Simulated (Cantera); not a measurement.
**SiF₄ + C₃H₈ + H₂ (silicon carbide growth)**

A closed system holds: 1 mol SiF₄, 0.034 mol C₃H₈, a varied amount of H₂, at 0.0580 bar.

Method: chemical equilibrium by Gibbs-energy minimisation in Cantera with the NASA 1993 tables (ideal gas, pure condensed phases). Candidate condensed phases: C, C₆H₆, C₇H₈, C₈H₁₈, Si, SiC; 113 gas species. The tables' values for SiF₂, SiF₃ are old estimates. Rates play no part.

Question: Map the stable condensed phases over T = 998, 1148, 1298, 1448, 1598, 1748, 1898, 2048, 2198, 2348 K and n(H₂) in mol = 5.2, 6.8, 8.7, 11, 15, 19, 24, 31, 40, 52, 67, 87, 110.

Answer: 
```
T in K \ n(H₂) in mol
         5.2 6.8 8.7  11  15  19  24  31  40  52  67  87 110
   2348    A   A   A   B   B   B   B   B   B   B   B   B   B
   2198    A   A   A   A   A   A   B   C   C   C   C   B   B
   2048    A   A   A   A   A   D   C   C   C   C   C   C   C
   1898    A   A   A   A   D   D   D   C   C   C   C   C   C
   1748    A   A   A   A   D   D   D   C   C   C   C   C   C
   1598    A   A   D   D   D   D   D   D   D   C   C   C   C
   1448    A   A   D   D   D   D   D   D   D   D   D   C   C
   1298    A   A   A   A   D   D   D   D   D   D   D   D   D
   1148    A   A   A   A   A   A   A   A   A   D   D   C   C
    998    A   A   A   A   A   A   B   B   B   B   B   B   B
```
A: C; B: gas only; C: SiC; D: C + SiC.
